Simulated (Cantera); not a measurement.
## Reactions in the system B-F-H-N

Source: NASA polynomial tables (part measured, part estimated), evaluated in Cantera. Values are per mole of reaction as written; species without (g) are pure solids or liquids, kept so even where they would boil at 1 bar.

NH3(g) + BF3(g) → B + N(g) + 3 HF(g)

```tsv
T (K)	ΔH° (kJ)	ΔS° (J/K)	ΔG° (kJ)	log10 K	condensed phases
1350	848.8	257.4	501.3	-19.40	B(s)
1550	848.9	257.5	449.8	-15.16	B(s)
1750	848.7	257.4	398.3	-11.89	B(s)
1950	848.5	257.3	346.9	-9.29	B(s)
2150	848.3	257.1	295.4	-7.18	B(s)
2350	848.1	257.1	244.0	-5.42	B(s)
2550	898.3	278.4	188.3	-3.86	B(l)
```

2 NH3(g) + 2 BF3(g) → 3 H2(g) + 2 B + 2 NF3(g)

```tsv
T (K)	ΔH° (kJ)	ΔS° (J/K)	ΔG° (kJ)	log10 K	condensed phases
1350	2144.0	98.5	2011.0	-77.81	B(s)
1550	2150.0	102.6	1990.9	-67.09	B(s)
1750	2155.6	106.1	1970.0	-58.80	B(s)
1950	2161.1	109.0	1948.5	-52.19	B(s)
2150	2166.5	111.7	1926.5	-46.80	B(s)
2350	2172.0	114.1	1903.9	-42.32	B(s)
2550	2278.4	159.3	1872.3	-38.35	B(l)
```
